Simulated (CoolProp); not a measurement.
Acetone at 298.15 K and 0.00919 MPa is compressed adiabatically to 0.064 MPa with isentropic efficiency 0.85. Each further row changes one setting.

Computed with CoolProp (reference Helmholtz-energy equation of state, Lemmon 2006). It is a short technical equation, of lower accuracy than the large ones.

```tsv
case	work (kJ/kg)	final temperature (K)	final density (kg/m³)
as stated	107	376.3	1.21
efficiency 1	91.0	365.9	1.25
efficiency 0.65	140	397.1	1.14
```
